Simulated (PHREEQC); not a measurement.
PHREEQC input (ion-association model, wateq4f.dat):

```
SOLUTION 1
  temp 25
  units mol/kgw
  pH 7 charge
  S(6) 0.282
  Zn 0.002
  Mn(2) 0.28
END
```

Output (species under 1e-12 mol/kgw left out):

```
Initial solution 1.

-----------------------------Solution composition------------------------------

	Elements           Molality       Moles

	Mn(2)             2.800e-01   2.800e-01
	S(6)              2.820e-01   2.820e-01
	Zn                2.000e-03   2.000e-03

----------------------------Description of solution----------------------------

                                       pH  =   6.276      Charge balance
                                       pe  =   4.000
                        Activity of water  =   0.993
                 Ionic strength (mol/kgw)  =   5.539e-01
                       Mass of water (kg)  =   1.000e+00
                 Total alkalinity (eq/kg)  =  -9.338e-16
                       Temperature (°C)  =  25.00
                  Electrical balance (eq)  =   3.285e-12
 Percent error, 100*(Cat-|An|)/(Cat+|An|)  =   0.00
                               Iterations  =  19
                                  Total H  = 1.110124e+02
                                  Total O  = 5.663422e+01

----------------------------Distribution of species----------------------------

                                               Log       Log       Log    mole V
   Species          Molality    Activity  Molality  Activity     Gamma  cm³/mol

   H+              6.954e-07   5.292e-07    -6.158    -6.276    -0.119      0.00
   OH-             3.008e-08   1.878e-08    -7.522    -7.726    -0.205     (0)
   H2O             5.551e+01   9.929e-01     1.744    -0.003     0.000     18.07
Mn(2)         2.800e-01
   MnSO4           1.421e-01   1.614e-01    -0.847    -0.792     0.055     (0)
   Mn+2            1.379e-01   3.342e-02    -0.860    -1.476    -0.615     (0)
   MnOH+           2.388e-06   1.612e-06    -5.622    -5.793    -0.171     (0)
S(6)          2.820e-01
   MnSO4           1.421e-01   1.614e-01    -0.847    -0.792     0.055     (0)
   SO4-2           1.378e-01   2.716e-02    -0.861    -1.566    -0.705     (0)
   ZnSO4           7.724e-04   8.775e-04    -3.112    -3.057     0.055     (0)
   Zn(SO4)2-2      6.586e-04   1.937e-04    -3.181    -3.713    -0.531     (0)
   HSO4-           2.119e-06   1.397e-06    -5.674    -5.855    -0.181     (0)
Zn            2.000e-03
   ZnSO4           7.724e-04   8.775e-04    -3.112    -3.057     0.055     (0)
   Zn(SO4)2-2      6.586e-04   1.937e-04    -3.181    -3.713    -0.531     (0)
   Zn+2            5.686e-04   1.378e-04    -3.245    -3.861    -0.615     (0)
   ZnOH+           3.850e-07   2.835e-07    -6.415    -6.547    -0.133     (0)
   Zn(OH)2         5.375e-09   6.107e-09    -8.270    -8.214     0.055     (0)

------------------------------Saturation indices-------------------------------

  Phase               SI** log IAP   log K(298 K,   1 atm)

  Bianchite        -3.68     -5.45   -1.76  ZnSO4:6H2O
  Birnessite      -11.98     31.62   43.60  MnO2
  Goslarite        -3.49     -5.45   -1.96  ZnSO4:7H2O
  H2(g)           -20.55    -23.70   -3.15  H2
  H2O(g)           -1.51     -0.00    1.51  H2O
  Hausmannite      -7.26     53.77   61.03  Mn3O4
  Manganite        -3.99     21.35   25.34  MnOOH
  MnSO4            -5.71     -3.04    2.67  MnSO4
  Nsutite         -10.94     31.62   42.56  MnO2
  O2(g)           -42.09    -44.98   -2.89  O2
  Pyrochroite      -4.13     11.07   15.20  Mn(OH)2
  Pyrolusite       -9.76     31.62   41.38  MnO2
  Zincite(c)       -2.45      8.69   11.14  ZnO
  Zincosite        -8.44     -5.43    3.01  ZnSO4
  Zn(OH)2-a        -3.76      8.69   12.45  Zn(OH)2
  Zn(OH)2-b        -3.06      8.69   11.75  Zn(OH)2
  Zn(OH)2-c        -3.51      8.69   12.20  Zn(OH)2
  Zn(OH)2-e        -2.81      8.69   11.50  Zn(OH)2
  Zn(OH)2-g        -3.02      8.69   11.71  Zn(OH)2
  Zn2(OH)2SO4      -4.24      3.26    7.50  Zn2(OH)2SO4
  Zn3O(SO4)2      -21.18     -2.16   19.02  ZnO:2ZnSO4
  Zn4(OH)6SO4      -7.77     20.63   28.40  Zn4(OH)6SO4
  ZnMetal         -37.62    -11.86   25.76  Zn
  ZnO(a)           -2.62      8.69   11.31  ZnO
  ZnSO4:H2O        -4.86     -5.43   -0.57  ZnSO4:H2O

**For a gas, SI = log10(fugacity). Fugacity = pressure * phi / 1 atm.
  For ideal gases, phi = 1.
```

No solid was allowed to form. Rows of some solids may be left out of the saturation table. The pe isn't typed and stays at its default of 4, so the indices of metals, sulfur and redox gases mean little.
